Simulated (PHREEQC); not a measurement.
Consider water at 25 °C with 0.46 mol/kgw Mn(NO3)2 and 0.00016 mol/kgw Na2HAsO4. Closed to the air; pH follows from the charge balance.

Computed with PHREEQC (ion-association model, wateq4f.dat).

Problem. Give the saturation index SI = log(IAP/K) of Mn3(AsO4)2:8H2O (Mn3(AsO4)2:8H2O), Pyrochroite (Mn(OH)2), before anything precipitates. Which could form?

Solution. Mn3(AsO4)2:8H2O +7.91; Pyrochroite -1.87. Supersaturated: Mn3(AsO4)2:8H2O. (pH 7.22.)

The ionic strength is past about 0.7 mol/kgw, beyond the range of this activity model, so the values are rough. The database has no arsenate complexes of Mn.
